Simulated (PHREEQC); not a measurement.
Na2CO3 is added in steps, without added water, to 1 kg of water holding 0.0099 mol/kgw NiCl2, at 25 °C. Oxygen is held at 0.21 atm. No CO2 enters from the air. The run lets Ni(OH)2, NiCO3, Halite, Nahcolite, Natron precipitate or redissolve, and no other solid.

Base run: PHREEQC, ion-association model, wateq4f.dat. Each further column changes one thing. The table gives Ni+2 (mol/kgw).

```
Na2CO3 added (mol)      base  NiCl2 from 0.0099 to 0.00495 mol/kgw  0.00045 mol/kgw LiI added  no solid may form
------------------  --------  ------------------------------------  -------------------------  -----------------
0                    0.00964                                   [?]                    0.00964            0.00964
0.0042               0.00574                               0.00126                    0.00574            0.00553
0.0098               0.00138                                   [?]                    0.00138                [?]
0.014               0.000126                               5.74e-9                   0.000127            1.03e-5
0.0182               4.79e-6                               1.85e-9                    4.81e-6            1.86e-6
0.0238               3.32e-8                                   [?]                    3.33e-8                [?]
0.028                1.01e-8                              6.15e-10                    1.02e-8                [?]
```

Some entries are withheld; supply them.


- 0, NiCl2 from 0.0099 to 0.00495 mol/kgw: 0.00487
- 0.0098, NiCl2 from 0.0099 to 0.00495 mol/kgw: 5.83e-7
- 0.0098, no solid may form: 0.000337
- 0.0238, NiCl2 from 0.0099 to 0.00495 mol/kgw: 8.76e-10
- 0.0238, no solid may form: 2.80e-7
- 0.028, no solid may form: 1.14e-7

The database's nickel carbonate constants are estimates that later reviews lower a good deal. The database's Ni(OH)2 is the aged solid; a fresh precipitate is more soluble. In at least one series the solution becomes supersaturated in solids that the run did not let form, among them Ni(OH)2.
